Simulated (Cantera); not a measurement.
Cantera run:

```python
import numpy as np
import cantera as ct

gas_names = """
    C CCL CCLF3 CCL2 CCL2F2 CCL3 CCL3F CCL4 CF CF2 CF3 CF4 CH CHCL CHCLF2 CHCL2F CHCL3 CHF3 CH2 CH2CLF
    CH2CL2 CH2F2 CH3 CH3CL CH3F CH4 C2 C2CL2 C2CL4 C2CL6 C2F2 C2F4 C2H C2HCL C2HF C2H2,acetylene
    C2H2,vinylidene C2H3,vinyl C2H4 C2H5 C2H6 C3 C3H3,propargyl C3H4,allene C3H4,propyne C3H4,cyclo-
    C3H5,allyl C3H6,propylene C3H6,cyclo- C3H7,n-propyl C3H7,i-propyl C3H8 C4 C4H2 C4H4,1,3-cyclo-
    C4H6,butadiene C4H6,2-butyne C4H6,cyclo- C4H8,1-butene C4H8,cis2-buten C4H8,tr2-butene
    C4H8,isobutene C4H8,cyclo- C4H9,n-butyl C4H9,i-butyl C4H9,s-butyl C4H9,t-butyl C4H10,isobutane
    C4H10,n-butane C5 C5H6,1,3cyclo- C5H8,cyclo- C5H10,1-pentene C5H10,cyclo- C5H11,pentyl
    C5H11,t-pentyl C5H12,n-pentane C5H12,i-pentane CH3C(CH3)2CH3 C6H2 C6H5,phenyl C6H6 C6H10,cyclo-
    C6H12,1-hexene C6H12,cyclo- C6H13,n-hexyl C7H7,benzyl C7H8 C7H14,1-heptene C7H15,n-heptyl
    C7H16,n-heptane C8H8,styrene C8H10,ethylbenz C8H16,1-octene C8H17,n-octyl C8H18,isooctane
    C8H18,n-octane C9H19,n-nonyl C10H8,naphthale C10H21,n-decyl C12H9,o-bipheny C12H10,bipheny CL CLF
    CLF3 CL2 F F2 H HCL HF H2 H2F2 H3F3 H4F4 H5F5 H6F6 H7F7
""".split()
cond_names = """
    C(gr) C6H6(L) C7H8(L) C8H18(L),n-octa
""".split()


def load(file, names, dense=False):
    # The tables refer to 1 bar. Condensed volumes are neglected.
    table = {s.name: s for s in ct.Species.list_from_file(file)}
    out = []
    for n in names:
        d = dict(table[n].input_data)
        d["thermo"] = dict(d["thermo"], **{"reference-pressure": 1e5})
        if dense:
            d["equation-of-state"] = {"model": "constant-volume", "density": "1e6 g/cm^3"}
        out.append(ct.Species.from_dict(d))
    return out


gas = ct.Solution(thermo="ideal-gas", species=load("nasa_gas.yaml", gas_names))
cond = {s.name: ct.Solution(thermo="fixed-stoichiometry", species=[s], name=s.name)
        for s in load("nasa_condensed.yaml", cond_names, dense=True)}
atoms = {
    'CF4': {'C': 1, 'F': 4},
    'HCl': {'H': 1, 'CL': 1},
}
top_T = {'C(gr)': 4500}  # K; cautious upper limits of use, not melting points


def equilibrate(T, P, feed):
    n = {}
    for name, mol in feed.items():
        for a, k in atoms[name].items():
            n[a] = n.get(a, 0.0) + k * mol
    gas.TPX = T, P, n
    mass = sum(n.values()) * gas.mean_molecular_weight
    gas.equilibrate("TP")
    valid = [c for c in cond.values() if c.min_temp <= T <= top_T.get(c.name, c.max_temp)]
    mix = ct.Mixture([(gas, mass / gas.mean_molecular_weight)] + [(c, 0.0) for c in valid])
    mix.T, mix.P = T, P
    mix.equilibrate("TP", solver="vcs", rtol=1e-11, max_steps=5000)
    return mix


results = []
feed = {'CF4': 1, 'HCl': 1.1}  # mol
P = 133.322  # Pa
for T in [1723, 1923, 2123, 2323, 2523, 2723, 2923, 3123, 3323]:
    mix = equilibrate(T, P, feed)
    results.append((T, P, feed, dict(zip(mix.species_names, mix.species_moles))))

top = {s: max(r[3][s] / sum(r[3][g] for g in gas_names) for r in results) for s in gas_names}
cols = sorted((s for s in top if top[s] > 0.0001), key=lambda s: -top[s])[:9]
seen = [c for c in cond_names if any(r[3].get(c, 0) > 1e-12 for r in results)]
print("log10 of partial pressures in bar; condensed amounts in mol")
print(f"{'T/K':>10s}" + "".join(f"{s[:9]:>10s}" for s in cols + seen))
for T, P, feed, n in results:
    ng = sum(n[g] for g in gas_names)
    print(f"{T:10.4g}" + "".join(f"{np.log10(max(n[s] / ng * P / 1e5, 1e-99)):10.3f}" for s in cols)
          + "".join(f"{n.get(c, 0):10.4g}" for c in seen))
```

Result:

```
log10 of partial pressures in bar; condensed amounts in mol
       T/K         F        HF        CL       CF4       CF2         H         C        C3        CF     C(gr)
      1723    -5.151    -3.305    -3.315    -3.493    -4.861    -9.585   -13.528   -14.010    -8.179    0.2603
      1923    -4.182    -3.333    -3.334    -3.613    -4.048    -8.730   -11.266   -11.415    -6.687     0.205
      2123    -3.526    -3.427    -3.427    -4.236    -3.655    -7.972    -9.433    -9.320    -5.612    0.1597
      2323    -3.256    -3.499    -3.499    -5.843    -3.879    -7.064    -7.917    -7.594    -4.998     0.499
      2523    -3.173    -3.529    -3.528    -7.772    -4.359    -6.123    -6.643    -6.150    -4.628    0.7408
      2723    -3.160    -3.554    -3.545    -9.653    -4.889    -5.258    -5.557    -4.924    -4.374    0.6286
      2923    -3.171    -3.628    -3.577   -11.499    -5.528    -4.542    -4.759    -4.285    -4.316         0
      3123    -3.152    -3.803    -3.609   -13.228    -6.262    -4.054    -4.294    -4.421    -4.470         0
      3323    -3.139    -4.151    -3.649   -14.845    -6.998    -3.814    -3.967    -4.787    -4.690         0
```

Equilibrium computed with Cantera from the NASA thermochemical tables; the gas is ideal and each condensed phase is pure. Gases not in the tables: C2F6 and larger saturated fluorocarbons.
